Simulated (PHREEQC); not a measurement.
PHREEQC input (Pitzer model, pitzer.dat):

```
SOLUTION 1
  temp 25
  units mol/kgw
  pH 7 charge
  Cl 1
  K 1
  S(6) 1.7
  Mg 1.7
END
```

Output:

```
Initial solution 1.

-----------------------------Solution composition------------------------------

	Elements           Molality       Moles

	Cl                1.000e+00   1.000e+00
	K                 1.000e+00   1.000e+00
	Mg                1.700e+00   1.700e+00
	S(6)              1.700e+00   1.700e+00

----------------------------Description of solution----------------------------

                                       pH  =   6.140      Charge balance
                                       pe  =   4.000
    Specific Conductance (µS/cm,  25°C)  = 75520
                        Density (g/cm³)  =   1.21259
                               Volume (L)  =   1.05491
                        Activity of water  =   0.921
                 Ionic strength (mol/kgw)  =   7.800e+00
                       Mass of water (kg)  =   1.000e+00
                 Total alkalinity (eq/kg)  =   7.381e-15
                       Temperature (°C)  =  25.00
                  Electrical balance (eq)  =  -7.303e-09
 Percent error, 100*(Cat-|An|)/(Cat+|An|)  =  -0.00
                               Iterations  =  12
                         Gamma iterations  =   5
                      Osmotic coefficient  =   0.84598
                         Density of water  =   0.99704
                                  Total H  = 1.110124e+02
                                  Total O  = 6.230622e+01

----------------------------Distribution of species----------------------------

                                                    MacInnes  MacInnes
                                MacInnes       Log       Log       Log    mole V
   Species          Molality    Activity  Molality  Activity     Gamma  cm³/mol

   H+              4.069e-07   7.252e-07    -6.390    -6.140     0.251      0.00
   OH-             1.025e-07   1.285e-08    -6.989    -7.891    -0.902      7.00
   H2O             5.551e+01   9.210e-01     1.744    -0.036     0.000     18.07
Cl            1.000e+00
   Cl-             1.000e+00   6.568e-01     0.000    -0.183    -0.183     20.34
K             1.000e+00
   K+              1.000e+00   5.758e-01    -0.000    -0.240    -0.240     12.91
Mg            1.700e+00
   Mg+2            1.700e+00   4.993e-01     0.230    -0.302    -0.532    -17.00
   MgOH+           2.086e-06   9.844e-07    -5.681    -6.007    -0.326     (0)
S(6)          1.700e+00
   SO4-2           1.700e+00   1.717e-02     0.230    -1.765    -1.996     27.99
   HSO4-           1.781e-06   1.186e-06    -5.749    -5.926    -0.176     42.21

------------------------------Saturation indices-------------------------------

  Phase               SI** log IAP   log K(298 K,   1 atm)

  Arcanite         -0.37     -2.24   -1.88  K2SO4
  Bischofite       -5.47     -0.88    4.59  MgCl2:6H2O
  Brucite          -5.20    -16.08  -10.88  Mg(OH)2
  Carnallite       -5.73     -1.30    4.42  KMgCl3:6H2O
  Epsomite         -0.47     -2.32   -1.85  MgSO4:7H2O
  H2O(g)           -1.54     -0.04    1.50  H2O
  Hexahydrite      -0.71     -2.28   -1.57  MgSO4:6H2O
  Kainite          -2.40     -2.60   -0.19  KMgClSO4:3H2O
  Kieserite        -1.84     -2.10   -0.27  MgSO4:H2O
  Leonhardite      -1.32     -2.21   -0.89  MgSO4:4H2O
  Leonite          -0.48     -4.45   -3.98  K2Mg(SO4)2:4H2O
  MgCl2_2H2O      -15.30     -0.74   14.56  MgCl2:2H2O
  MgCl2_4H2O       -7.79     -0.81    6.98  MgCl2:4H2O
  Misenite        -40.31    -51.11  -10.81  K8H6(SO4)7
  Pentahydrite     -0.96     -2.25   -1.28  MgSO4:5H2O
  Schoenite        -0.20     -4.53   -4.33  K2Mg(SO4)2:6H2O
  Sylvite          -1.32     -0.42    0.90  KCl

**For a gas, SI = log10(fugacity). Fugacity = pressure * phi / 1 atm.
  For ideal gases, phi = 1.
```

No solid was allowed to form. Species that the database lacks are ignored. Rows of some solids may be left out of the saturation table. The pe isn't typed and stays at its default of 4, so the indices of metals, sulfur and redox gases mean little.
